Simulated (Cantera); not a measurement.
Source: NASA polynomial tables (part measured, part estimated), evaluated in Cantera. Values are per mole of reaction as written; species without (g) are pure solids or liquids, kept so even where they would boil at 1 bar. VO: taken at fixed stoichiometry.

V + 2 OH(g) ⇌ VO + H2O(g), with ΔH° = -752.3 kJ and ΔS° = -168.5 J/K at 300 K.

Problem. How far is the shortcut ΔG° ≈ ΔH°(300 K) − T·ΔS°(300 K) from the full temperature-dependent value at 1448, 1473, 1498, 1523, 1548, 1573 K?

Solution. 
```csv
T (K),shortcut (kJ),full (kJ),difference (kJ),difference in log10 K
1448,-508.2,-510.6,2.4,-0.09
1473,-504.0,-506.6,2.6,-0.09
1498,-499.8,-502.6,2.8,-0.10
1523,-495.6,-498.6,3.0,-0.10
1548,-491.4,-494.6,3.2,-0.11
1573,-487.2,-490.6,3.4,-0.11
```
The shortcut ignores the heat-capacity change of the reaction.
